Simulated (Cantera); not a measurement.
An adiabatic, constant-volume homogeneous reactor starts with C2H4 : O2 : N2 = 1 : 2.5 : 27.5 (molar parts), at 1450 K and 5.00 bar.

Cantera simulation using GRI-Mech 3.0 (53 species, 325 reactions); the numbers are that mechanism's predictions, not measurements. GRI-Mech 3.0 was tuned for natural gas; its chemistry of ethylene as a main component is partial and can be far from experiment.

One state of this run: T (K) = 2555; P (bar) = 8.97; x C2H4 = <1e-12; x O2 = 0.000493; x CH2 = <1e-12; x NO = 0.000390; x CO2 = 0.0363; x C2H2 = <1e-12; x HO2 = 2.27e-7. x: mole fraction; the columns are a selection and need not sum to one.

Q: Which value of t (s) does it belong to?
A) 2.32e-5
B) 0.000398
C) 9.00e-6
D) 0.000154

A: B, 0.000398
